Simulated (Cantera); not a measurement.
Standard-state values (1 bar) from the NASA 1993 polynomials, evaluated with Cantera. Values are per mole of reaction as written; species without (g) are pure solids or liquids, kept so even where they would boil at 1 bar. ZrN: taken at fixed stoichiometry.

**Question.** Between 300 and 2073 K, where is each reaction favourable under standard conditions?
- N2O(g) + 2 Zr = 2 ZrN + O(g)

**Answer.** 
- N2O(g) + 2 Zr = 2 ZrN + O(g): ΔG° is -545 kJ at 300 K and -466 kJ at 2073 K; it stays negative (K > 1). ΔH° is -547 kJ and ΔS° -39 J/K at 2073 K.
